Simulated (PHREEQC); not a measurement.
PHREEQC input (ion-association model, wateq4f.dat):

```
SOLUTION_MASTER_SPECIES
  An  An-  0  An  62.0  # stands for a non-complexing anion
SOLUTION_SPECIES
  An- = An-
    -log_k 0
    -gamma 3.0 0
PHASES
  Fix_H+
    H+ = H+
    -log_k 0
SOLUTION 1
  temp 25
  units mmol/kgw
  pH 7 charge
  Cl 0.032
  Sr 0.004
  Cd 0.012
  Na 10
  An 10
END
SELECTED_OUTPUT 1
  -reset false
  -pH true
  -pe true
  -ionic_strength true
  -water true
  -totals Cd Cl Na Sr
  -molalities Hfo_wOH Hfo_wOH2+ Hfo_wO- Hfo_sOH Hfo_sOH2+ Hfo_sO- Hfo_sOHSr+2 Hfo_wOSr+ Hfo_wOSrOH Hfo_sOCd+
    Hfo_wOCd+
  -saturation_indices Cd(OH)2 CdOHCl Halite
USER_PUNCH 1
  -headings sigma psi
  10 PUNCH EDL("sigma", "Hfo"), EDL("psi", "Hfo")
PRINT
  -reset false
USE solution 1
SURFACE 1
  Hfo_wOH 0.000197753 600 0.088
  Hfo_sOH 4.94382e-06
EQUILIBRIUM_PHASES 1
  Fix_H+ -4 HAn 10
    -force_equality true
  O2(g) -0.68 10
END
# ... the last block is repeated for the other 12 points of pH, with NaOH or the acid as the point needs
```

Selected output (columns that matter, 13 of 13 rows; pH added in front):

```
pH	mu	Cd	Na	Sr	m_Hfo_wOH	m_Hfo_wOH2+	m_Hfo_wO-	m_Hfo_sOH	m_Hfo_sOH2+	si_Cd(OH)2	si_CdOHCl	si_Halite	sigma	psi
4	0.010217	1.2e-05	0.01	4e-06	7.9784e-05	0.00011672	1.2494e-06	1.9945e-06	2.9178e-06	-10.753	-9.1641	-8.168	0.2163	0.18485
4.67	0.01011	1.1995e-05	0.01	4e-06	0.00011387	8.0183e-05	3.7043e-06	2.8436e-06	2.0025e-06	-9.4124	-8.4932	-8.1675	0.14327	0.164
5.33	0.010077	1.1926e-05	0.01	4e-06	0.0001354	5.4665e-05	7.6832e-06	3.3349e-06	1.3464e-06	-8.0946	-7.8354	-8.1674	0.088112	0.13925
6	0.01006	1.1103e-05	0.01	3.9998e-06	0.00014641	3.8603e-05	1.2721e-05	3.0093e-06	7.9343e-07	-6.7856	-7.1963	-8.1673	0.049912	0.11056
6.67	0.010044	8.2141e-06	0.01	3.9994e-06	0.00015072	2.8666e-05	1.8154e-05	1.0466e-06	1.9906e-07	-5.5764	-6.657	-8.1672	0.026267	0.079316
7.33	0.010038	5.0642e-06	0.010007	3.9986e-06	0.00015013	2.2563e-05	2.2885e-05	1.3728e-07	2.0632e-08	-4.4669	-6.2074	-8.1667	0.012092	0.046323
8	0.010037	8.5041e-07	0.010022	3.9885e-06	0.00014618	1.7825e-05	2.7465e-05	4.7376e-08	5.7768e-09	-3.9039	-6.3143	-8.166	0.0027842	0.01206
8.67	0.010043	5.21e-08	0.010033	3.8126e-06	0.00014423	1.5463e-05	3.0817e-05	4.0652e-08	4.3585e-09	-3.7866	-6.867	-8.1655	-0.0057618	-0.024269
9.33	0.010063	3.6365e-09	0.01006	2.2904e-06	0.00014047	1.2598e-05	3.588e-05	3.3738e-08	3.0259e-09	-3.6692	-7.4096	-8.1644	-0.016576	-0.058726
10	0.010153	3.9592e-10	0.010161	3.3955e-07	0.00013344	9.1967e-06	4.4357e-05	2.8581e-08	1.9697e-09	-3.5148	-7.9254	-8.1604	-0.034146	-0.091593
10.67	0.010571	1.489e-10	0.010589	2.7828e-08	0.00012279	5.9626e-06	5.7929e-05	2.7519e-08	1.3363e-09	-3.3334	-8.4148	-8.1441	-0.064534	-0.12223
11.33	0.012466	2.1099e-10	0.012498	3.0752e-09	0.00010155	2.8733e-06	8.2227e-05	2.4678e-08	6.9824e-10	-3.029	-8.774	-8.079	-0.11499	-0.1474
12	0.021685	9.4486e-10	0.02174	7.8347e-10	5.9027e-05	6.2852e-07	0.00012699	1.575e-08	1.6771e-10	-2.3847	-8.8131	-7.8648	-0.20149	-0.16193
```
